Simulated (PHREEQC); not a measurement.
PHREEQC input (ion-association model, phreeqc.dat):

```
SOLUTION 1
  temp 50
  units mol/kgw
  pH 7 charge
  P 0.21
  K 0.21
  N(5) 0.25
  Si 8.8e-07
END
```

Output:

```
Initial solution 1.

-----------------------------Solution composition------------------------------

	Elements           Molality       Moles

	K                 2.100e-01   2.100e-01
	N(5)              2.500e-01   2.500e-01
	P                 2.100e-01   2.100e-01
	Si                8.800e-07   8.800e-07

----------------------------Description of solution----------------------------

                                       pH  =   1.283      Charge balance
                                       pe  =   4.000
    Specific Conductance (µS/cm,  50°C)  = 70759
                        Density (g/cm³)  =   1.01204
                               Volume (L)  =   1.03191
                        Activity of water  =   0.987
                 Ionic strength (mol/kgw)  =   2.770e-01
                       Mass of water (kg)  =   1.000e+00
                 Total alkalinity (eq/kg)  =  -2.500e-01
                       Temperature (°C)  =  50.00
                  Electrical balance (eq)  =   1.424e-09
 Percent error, 100*(Cat-|An|)/(Cat+|An|)  =   0.00
                               Iterations  =  10
                                  Total H  = 1.116824e+02
                                  Total O  = 5.709622e+01

----------------------------Distribution of species----------------------------

                                               Log       Log       Log    mole V
   Species          Molality    Activity  Molality  Activity     Gamma  cm³/mol

   H+              6.697e-02   5.207e-02    -1.174    -1.283    -0.109      0.00
   OH-             1.551e-12   1.038e-12   -11.809   -11.984    -0.174     -2.91
   H2O             5.551e+01   9.875e-01     1.744    -0.005     0.000     18.23
H(0)          2.863e-14
   H2              1.432e-14   1.526e-14   -13.844   -13.817     0.028     28.59
K             2.100e-01
   K+              2.100e-01   1.419e-01    -0.678    -0.848    -0.170     10.02
   KHPO4-          1.012e-08   7.255e-09    -7.995    -8.139    -0.145     37.67
N(5)          2.500e-01
   NO3-            2.500e-01   1.635e-01    -0.602    -0.787    -0.184     31.70
O(0)          0.000e+00
   O2              0.000e+00   0.000e+00   -57.342   -57.314     0.028     31.92
P             2.100e-01
   H3PO4           1.830e-01   1.951e-01    -0.737    -0.710     0.028     48.41
   H2PO4-          2.696e-02   1.933e-02    -1.569    -1.714    -0.145     33.53
   HPO4-2          1.044e-07   2.622e-08    -6.981    -7.581    -0.600      7.80
   KHPO4-          1.012e-08   7.255e-09    -7.995    -8.139    -0.145     37.67
   PO4-3           1.110e-17   3.600e-19   -16.955   -18.444    -1.489    -21.08
Si            8.800e-07
   H4SiO4          8.800e-07   9.379e-07    -6.056    -6.028     0.028     50.51
   H3SiO4-         8.183e-15   5.591e-15   -14.087   -14.253    -0.165     28.69
   H2SiO4-2        1.127e-25   2.974e-26   -24.948   -25.527    -0.578     (0)

------------------------------Saturation indices-------------------------------

  Phase               SI** log IAP   log K(323 K,   1 atm)

  Chalcedony       -2.73     -6.02   -3.28  SiO2
  H2(g)           -10.68    -13.82   -3.14  H2
  H2O(g)           -0.92     -0.01    0.92  H2O
  O2(g)           -54.28    -57.31   -3.03  O2
  Quartz           -2.38     -6.02   -3.64  SiO2
  SiO2(a)          -3.49     -6.02   -2.52  SiO2

**For a gas, SI = log10(fugacity). Fugacity = pressure * phi / 1 atm.
  For ideal gases, phi = 1.
```

This is a speciation only: nothing precipitates in the calculation. Species that the database lacks are ignored. Constants without temperature data keep their 25 °C values here. Rows of some solids may be left out of the saturation table. The pe isn't typed and stays at its default of 4, so the indices of metals, sulfur and redox gases mean little. Solids whose constants lack an enthalpy keep their 25 °C log K in the table.
